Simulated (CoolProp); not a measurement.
A single-stage vapour-compression cycle with the fluid: evaporating at 265.15 K (dew point), condensing at 286.15 K (bubble point), superheat 10 K, subcooling 2 K, compressor efficiency 0.8, no pressure losses. The same conditions are run with several fluids, on thermodynamics alone (safety and materials aside).

The numbers come from the reference Helmholtz-energy equation of state of each fluid (R245ca: Zhou 2016; R1224YDZ: Akasaka 2023; R1123: Akasaka 2020; R11: Jacobsen 1992; carbonyl sulfide: Lemmon 2006; trans-2-butene: Lemmon 2005) in CoolProp.

```csv
fluid,cooling COP,pressure ratio,discharge temperature (K),refrigerating effect (kJ/kg),volumetric capacity (kJ/m³)
R245ca,9.54,?,300.9,205,279
R1224YDZ,9.52,2.46,300.4,166,?
R1123,8.75,?,305.2,?,5730
R11,9.57,?,309.4,182,312
carbonyl sulfide,9.13,?,320.8,260,3770
trans-2-butene,9.53,2.21,303.6,?,?
```

**Question.** Fill in the missing entries.

**Answer.** 
- R245ca, pressure ratio: 2.69
- R1224YDZ, volumetric capacity (kJ/m³): 423
- R1123, pressure ratio: 1.83
- R1123, refrigerating effect (kJ/kg): 162
- R11, pressure ratio: 2.42
- carbonyl sulfide, pressure ratio: 1.85
- trans-2-butene, refrigerating effect (kJ/kg): 386
- trans-2-butene, volumetric capacity (kJ/m³): 695
